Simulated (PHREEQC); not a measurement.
PHREEQC input (ion-association model, phreeqc.dat):

```
SOLUTION 1
  temp 28
  units mol/kgw
  pH 7 charge
  S(6) 0.09
  Na 0.09
END
```

Output (species under 1e-12 mol/kgw left out):

```
Initial solution 1.

-----------------------------Solution composition------------------------------

	Elements           Molality       Moles

	Na                9.000e-02   9.000e-02
	S(6)              9.000e-02   9.000e-02

----------------------------Description of solution----------------------------

                                       pH  =   1.489      Charge balance
                                       pe  =   4.000
    Specific Conductance (µS/cm,  28°C)  = 21888
                        Density (g/cm³)  =   1.00438
                               Volume (L)  =   1.00640
                        Activity of water  =   0.996
                 Ionic strength (mol/kgw)  =   1.608e-01
                       Mass of water (kg)  =   1.000e+00
                 Total alkalinity (eq/kg)  =  -9.000e-02
                       Temperature (°C)  =  28.00
                  Electrical balance (eq)  =   1.193e-14
 Percent error, 100*(Cat-|An|)/(Cat+|An|)  =   0.00
                               Iterations  =   9
                                  Total H  = 1.111024e+02
                                  Total O  = 5.586622e+01

----------------------------Distribution of species----------------------------

                                               Log       Log       Log    mole V
   Species          Molality    Activity  Molality  Activity     Gamma  cm³/mol

   H+              4.026e-02   3.243e-02    -1.395    -1.489    -0.094      0.00
   H2O             5.551e+01   9.963e-01     1.744    -0.002     0.000     18.08
Na            9.000e-02
   Na+             8.516e-02   6.453e-02    -1.070    -1.190    -0.120     -0.84
   NaSO4-          4.844e-03   3.674e-03    -2.315    -2.435    -0.120     17.04
S(6)          9.000e-02
   HSO4-           4.974e-02   3.756e-02    -1.303    -1.425    -0.122     40.81
   SO4-2           3.542e-02   1.115e-02    -1.451    -1.953    -0.502     16.30
   NaSO4-          4.844e-03   3.674e-03    -2.315    -2.435    -0.120     17.04

------------------------------Saturation indices-------------------------------

  Phase               SI** log IAP   log K(301 K,   1 atm)

  H2(g)           -11.03    -14.14   -3.11  H2
  H2O(g)           -1.43     -0.00    1.43  H2O
  O2(g)           -60.23    -63.14   -2.91  O2

**For a gas, SI = log10(fugacity). Fugacity = pressure * phi / 1 atm.
  For ideal gases, phi = 1.
```

No solid was allowed to form. Rows of some solids may be left out of the saturation table. The pe isn't typed and stays at its default of 4, so the indices of metals, sulfur and redox gases mean little.
